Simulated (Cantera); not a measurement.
Predominance diagram of Li at 950 K against the partial pressures of O2 and H2O (log10, bar). Standard-state values (1 bar) from the NASA 1993 polynomials, evaluated with Cantera. Candidates: Li(l), LiH(s), LiOH(l), Li2O(s). Only these pure phases compete in this equilibrium. Not in the tables: the peroxide.

```
log p(H2O) \ log p(O2)
        columns: -38, -36.1, -34.2, -32.3, -30.4, -28.5, -26.6, -24.7, -22.8, -20.9, -19, -17.1, -15.2, -13.3, -11.4, -9.5, -7.6, -5.7, -3.8, -1.9, 0
      1  A A A A A A A A A B B B B B B B B B B B B
   -1.3  A A A A A A A C C C C C C C C C C C C C C
   -3.6  A A A A C C C C C C C C C C C C C C C C C
   -5.9  A A C C C C C C C C C C C C C C C C C C C
   -8.2  C C C C C C C C C C C C C C C C C C C C C
  -10.5  C C C C C C C C C C C C C C C C C C C C C
  -12.8  C C C C C C C C C C C C C C C C C C C C C
  -15.1  C C C C C C C C C C C C C C C C C C C C C
  -17.4  C C C C C C C C C C C C C C C C C C C C C
  -19.7  C C C C C C C C C C C C C C C C C C C C C
    -22  C C C C C C C C C C C C C C C C C C C C C
```

A: out of reach (another gas would pass 10 bar, or a non-metal would condense); B: LiOH(l); C: Li2O(s).
